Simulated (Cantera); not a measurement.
A freely propagating, adiabatic, planar premixed flame of C2H6 : O2 : N2 = 1 : 2.69 : 7.81 (molar parts), equivalence ratio 1.3, unburnt at 623 K and 7500 Torr; multicomponent transport, grid criteria slope 0.08 and curve 0.16, no radiation.

Detailed kinetics in Cantera: GRI-Mech 3.0 (53 species, 325 reactions). Burning velocities carry a grid error of a few per cent, more on coarse grids.

### Question
Predict: laminar burning velocity; thermal thickness; peak x(CH3); peak x(CH4).

### Answer
- laminar burning velocity = 115 cm/s
- thermal thickness = 0.0346 mm
- peak x(CH3) = 0.00394
- peak x(CH4) = 0.00683
